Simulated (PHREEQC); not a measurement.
Part of a PHREEQC output (ion-association model, phreeqc.dat) (species under 1e-09 mol/kgw left out):

```
Initial solution 1.

-----------------------------Solution composition------------------------------

	Elements           Molality       Moles

	Cl                4.800e-01   4.800e-01
	Na                2.000e-03   2.000e-03
	S(6)              3.200e-03   3.200e-03
	Zn                2.400e-01   2.400e-01

----------------------------Description of solution----------------------------

                                       pH  =   2.486      Charge balance
                                       pe  =   4.000
    Specific Conductance (µS/cm,  20°C)  = 29508
                        Density (g/cm³)  =   1.02778
                               Volume (L)  =   1.00514
                        Activity of water  =   0.989
                 Ionic strength (mol/kgw)  =   6.246e-01
                       Mass of water (kg)  =   1.000e+00
                 Total alkalinity (eq/kg)  =  -4.400e-03
                       Temperature (°C)  =  20.00
                  Electrical balance (eq)  =  -2.508e-13
 Percent error, 100*(Cat-|An|)/(Cat+|An|)  =  -0.00
                               Iterations  =   8
                                  Total H  = 1.110168e+02
                                  Total O  = 5.551902e+01

----------------------------Distribution of species----------------------------

                                               Log       Log       Log    mole V
   Species          Molality    Activity  Molality  Activity     Gamma  cm³/mol

   H+              4.308e-03   3.268e-03    -2.366    -2.486    -0.120      0.00
   H2O             5.551e+01   9.886e-01     1.744    -0.005     0.000     18.05
Cl            4.800e-01
   Cl-             4.208e-01   2.684e-01    -0.376    -0.571    -0.195     18.58
   ZnCl+           3.529e-02   2.246e-02    -1.452    -1.649    -0.196    -20.92
   ZnCl2           5.355e-03   6.183e-03    -2.271    -2.209     0.062    112.53
   ZnCl3-          2.838e-03   1.806e-03    -2.547    -2.743    -0.196     12.30
   ZnCl4-2         1.160e-03   2.333e-04    -2.935    -3.632    -0.697    149.04
   ZnOHCl          9.058e-08   1.046e-07    -7.043    -6.981     0.062     (0)
Na            2.000e-03
   Na+             1.998e-03   1.437e-03    -2.700    -2.843    -0.143     -0.78
   NaSO4-          2.448e-06   1.668e-06    -5.611    -5.778    -0.167     20.91
S(6)          3.200e-03
   ZnSO4           1.817e-03   2.099e-03    -2.741    -2.678     0.062     22.58
   SO4-2           1.261e-03   2.393e-04    -2.899    -3.621    -0.722     16.53
   HSO4-           9.184e-05   6.832e-05    -4.037    -4.165    -0.128     40.55
   Zn(SO4)2-2      1.386e-05   4.244e-06    -4.858    -5.372    -0.514     -9.54
   NaSO4-          2.448e-06   1.668e-06    -5.611    -5.778    -0.167     20.91
Zn            2.400e-01
   Zn+2            1.935e-01   3.891e-02    -0.713    -1.410    -0.697    -23.86
   ZnCl+           3.529e-02   2.246e-02    -1.452    -1.649    -0.196    -20.92
   ZnCl2           5.355e-03   6.183e-03    -2.271    -2.209     0.062    112.53
   ZnCl3-          2.838e-03   1.806e-03    -2.547    -2.743    -0.196     12.30
   ZnSO4           1.817e-03   2.099e-03    -2.741    -2.678     0.062     22.58
   ZnCl4-2         1.160e-03   2.333e-04    -2.935    -3.632    -0.697    149.04
   Zn(SO4)2-2      1.386e-05   4.244e-06    -4.858    -5.372    -0.514     -9.54
   ZnOHCl          9.058e-08   1.046e-07    -7.043    -6.981     0.062     (0)
   ZnOH+           1.180e-08   8.775e-09    -7.928    -8.057    -0.128     (0)

------------------------------Saturation indices-------------------------------

  Phase               SI** log IAP   log K(293 K,   1 atm)

  H2(g)           -13.01    -16.10   -3.09  H2
  H2O(g)           -1.64     -0.00    1.63  H2O
  Halite           -4.98     -3.41    1.57  NaCl
  O2(g)           -58.98    -61.83   -2.85  O2
  Zn(OH)2(e)       -7.95      3.55   11.50  Zn(OH)2

**For a gas, SI = log10(fugacity). Fugacity = pressure * phi / 1 atm.
  For ideal gases, phi = 1.
```

Task: What share of the Cl does its main species hold, and what mean charge does dissolved Cl carry?

Result: Cl- holds 88 % of the Cl; over all its species the charge per Cl is -0.81.

Precipitation was switched off in this run. Complexes and solids missing from the database can't appear. Rows of some solids may be left out of the saturation table. The pe isn't typed and stays at its default of 4, so the indices of metals, sulfur and redox gases mean little. The printed conductance leaves out ions that have no diffusion coefficient in the database.
